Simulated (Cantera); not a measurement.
Standard-state values (1 bar) from the NASA 1993 polynomials, evaluated with Cantera. Values are per mole of reaction as written; species without (g) are pure solids or liquids, kept so even where they would boil at 1 bar. TiO: taken at fixed stoichiometry.

6 TiCl2 + O2(g) ⇌ 4 TiCl3(g) + 2 TiO

| T (K) | ΔH° (kJ) | ΔS° (J/K) | ΔG° (kJ) | log10 K |
|---|---|---|---|---|
| 523 | [?] | [?] | [?] | [?] |
| 673 | -175.2 | 552.3 | -546.9 | 42.45 |
| 823 | -186.4 | 537.3 | -628.6 | 39.90 |
| 973 | -198.9 | 523.4 | -708.1 | 38.02 |
| 1123 | [?] | [?] | [?] | [?] |

Task: Some entries are withheld; supply them.

Result: 
- 523, ΔH° (kJ): -165.1
- 523, ΔS° (J/K): 569.3
- 523, ΔG° (kJ): -462.8
- 523, log10 K: 46.22
- 1123, ΔH° (kJ): -213.1
- 1123, ΔS° (J/K): 509.8
- 1123, ΔG° (kJ): -785.6
- 1123, log10 K: 36.54
